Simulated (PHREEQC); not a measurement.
Predominance of Zn at 25 °C: total Zn 0.0001 mol/kgw, in an inert sodium salt; pH is set by adding NaOH or an inert acid, and the ionic strength runs from 0.10 to 0.42 mol/kgw over the map. No CO2 enters from the air. The second axis is log10 of total P in mol/kgw; Zn is present as Zn, under 0.21 atm of O2. Solids allowed: Zincite(c), Zn3(PO4)2:4w. Others were left out.  Each point names the form that holds most of the Zn.

Equilibrium calculation in PHREEQC: ion-association model, wateq4f.dat.

```
log total P | pH from 1 to 9 in steps of 0.5
  -1.2 | A  A  A  A  A  A  A  A  A  A  A  B  B  B  B  B  B
 -1.62 | A  A  A  A  A  A  A  A  A  A  A  B  B  B  B  B  B
 -2.03 | A  A  A  A  A  A  A  A  A  A  A  B  B  B  B  B  C
 -2.45 | A  A  A  A  A  A  A  A  A  A  A  A  B  B  B  B  C
 -2.87 | A  A  A  A  A  A  A  A  A  A  A  A  B  B  B  B  C
 -3.28 | A  A  A  A  A  A  A  A  A  A  A  A  A  B  B  C  C
  -3.7 | A  A  A  A  A  A  A  A  A  A  A  A  A  A  B  C  C
 -4.12 | A  A  A  A  A  A  A  A  A  A  A  A  A  A  C  C  C
 -4.53 | A  A  A  A  A  A  A  A  A  A  A  A  A  A  C  C  C
 -4.95 | A  A  A  A  A  A  A  A  A  A  A  A  A  A  C  C  C
 -5.37 | A  A  A  A  A  A  A  A  A  A  A  A  A  A  C  C  C
 -5.78 | A  A  A  A  A  A  A  A  A  A  A  A  A  A  C  C  C
  -6.2 | A  A  A  A  A  A  A  A  A  A  A  A  A  A  C  C  C
```

Key: A = Zn+2, B = Zn3(PO4)2:4w (solid), C = Zincite(c) (solid).

Phases and species missing from the database can't appear, and slow reactions may keep a real system off this map. H3PO4, which wateq4f.dat lacks, is added to it with the constant of phreeqc.dat. The database has no phosphate complexes of Zn.
